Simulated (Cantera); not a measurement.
Charge: 1 mol SiC, 0.057 mol CO2, 46 mol N2, at 4.80 mbar.

These are equilibrium values from Cantera (NASA tables, ideal gas, pure condensed phases), not measurements of a reactor. Candidate condensed phases: C, Si, SiC, SiO2, Si2N2O, Si3N4; 34 gas species. N2 is the only nitrogen source here; it is nearly inert below about 1500 K, so the nitride shown seldom forms there in practice. Mutual solubility and eutectic melting of coexisting phases are not modelled. The numbers say what is thermodynamically allowed, not how fast it happens.

log p: log10 of the partial pressure in bar; n: condensed amount in mol.

```tsv
T (K)	log p N2	log p CO	log p SiO	log p Si	log p SiN	n C(graphite)	n Si2N2O(s)	n Si3N4(s)	n SiC(s)
1298	-2.32	-6.60	-9.87	-13.06	-13.68	1.05	0.112	0.259	0
1323	-2.32	-6.35	-9.43	-12.54	-13.21	1.05	0.110	0.260	0
1348	-2.32	-5.87	-8.88	-12.15	-12.89	0.246	___	0	0.798
1373	-2.32	-5.39	-8.35	-11.78	-12.58	0.168	___	0	0.850
1398	-2.32	-5.00	-7.86	-11.41	-12.26	0	0.0189	0	0.962
1423	-2.32	-5.00	-7.52	-10.92	-11.82	0	0.0188	0	0.962
1448	-2.32	-5.01	-7.18	-10.45	-11.40	0	0.0186	0	0.962
1473	-2.32	-5.01	-6.86	-9.99	-10.99	0	0.0181	0	0.962
1498	-2.32	-5.01	-6.55	-9.55	-10.60	0	0.0172	0	0.963
1523	-2.32	-5.01	-6.25	-9.13	-10.22	0	___	0	0.964
```

Problem. Some entries are withheld; supply them.

Solution. 
- 1348, n Si2N2O(s): 0.101
- 1373, n Si2N2O(s): 0.0750
- 1523, n Si2N2O(s): 0.0154
